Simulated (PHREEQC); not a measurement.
Part of a PHREEQC output (ion-association model, phreeqc.dat) (species under 1e-09 mol/kgw left out):

```
Initial solution 1.

-----------------------------Solution composition------------------------------

	Elements           Molality       Moles

	Cl                4.800e-04   4.800e-04
	Cu(2)             7.600e-01   7.600e-01
	Fe(3)             1.600e-04   1.600e-04
	N(5)              1.520e+00   1.520e+00

----------------------------Description of solution----------------------------

                                       pH  =   3.763      Charge balance
                                       pe  =   4.000
    Specific Conductance (µS/cm,  25°C)  = 76831
                        Density (g/cm³)  =   1.10758
                               Volume (L)  =   1.03159
                        Activity of water  =   0.961
                 Ionic strength (mol/kgw)  =   2.280e+00
                       Mass of water (kg)  =   1.000e+00
                 Total alkalinity (eq/kg)  =  -3.200e-04
                       Temperature (°C)  =  25.00
                  Electrical balance (eq)  =  -1.698e-16
 Percent error, 100*(Cat-|An|)/(Cat+|An|)  =  -0.00
                               Iterations  =  10
                                  Total H  = 1.110129e+02
                                  Total O  = 6.006646e+01

----------------------------Distribution of species----------------------------

                                               Log       Log       Log    mole V
   Species          Molality    Activity  Molality  Activity     Gamma  cm³/mol

   H+              2.385e-04   1.724e-04    -3.623    -3.763    -0.141      0.00
   H2O             5.551e+01   9.612e-01     1.744    -0.017     0.000     18.07
Cl            4.800e-04
   Cl-             3.526e-04   2.047e-04    -3.453    -3.689    -0.236     19.37
   CuCl+           1.274e-04   7.031e-05    -3.895    -4.153    -0.258      4.18
   FeCl+2          1.885e-08   2.456e-09    -7.725    -8.610    -0.885     (0)
   CuCl2           4.571e-09   7.727e-09    -8.340    -8.112     0.228     31.02
Cu(2)         7.600e-01
   Cu+2            7.598e-01   1.276e-01    -0.119    -0.894    -0.775    -24.52
   CuCl+           1.274e-04   7.031e-05    -3.895    -4.153    -0.258      4.18
   Cu2(OH)2+2      1.504e-05   2.216e-05    -4.823    -4.654     0.168     (0)
   CuOH+           1.289e-05   7.117e-06    -4.890    -5.148    -0.258     (0)
   Cu(OH)2         4.904e-08   8.291e-08    -7.309    -7.081     0.228     (0)
   CuCl2           4.571e-09   7.727e-09    -8.340    -8.112     0.228     31.02
Fe(3)         1.600e-04
   FeOH+2          1.098e-04   1.430e-05    -3.959    -4.845    -0.885     (0)
   Fe(OH)2+        4.277e-05   2.641e-05    -4.369    -4.578    -0.209     (0)
   Fe+3            7.373e-06   3.973e-07    -5.132    -6.401    -1.268     (0)
   FeCl+2          1.885e-08   2.456e-09    -7.725    -8.610    -0.885     (0)
   Fe(OH)3         1.122e-08   1.897e-08    -7.950    -7.722     0.228     (0)
   Fe2(OH)2+4      1.169e-09   5.508e-09    -8.932    -8.259     0.673     (0)
N(5)          1.520e+00
   NO3-            1.520e+00   7.453e-01     0.182    -0.128    -0.310     31.09

------------------------------Saturation indices-------------------------------

  Phase               SI** log IAP   log K(298 K,   1 atm)

  Fe(OH)3(a)       -0.05      4.84    4.89  Fe(OH)3
  Goethite          5.86      4.86   -1.00  FeOOH
  H2(g)           -15.58    -18.68   -3.10  H2
  H2O(g)           -1.52     -0.02    1.50  H2O
  Hematite         13.74      9.73   -4.01  Fe2O3
  O2(g)           -52.17    -55.06   -2.89  O2

**For a gas, SI = log10(fugacity). Fugacity = pressure * phi / 1 atm.
  For ideal gases, phi = 1.
```

**Question.** What share of the Fe does its main species hold, and what mean charge does dissolved Fe carry?

**Answer.** FeOH+2 holds 69 % of the Fe; over all its species the charge per Fe is 1.78.

Precipitation was switched off in this run. Saturation is exceeded, for instance for Hematite (slow to form), Goethite (slow to form); the values hold only as long as no solid forms. The ionic strength is past about 0.7 mol/kgw, beyond the range of this activity model, so the values are rough. Rows of some solids may be left out of the saturation table. The pe isn't typed and stays at its default of 4, so the indices of metals, sulfur and redox gases mean little.
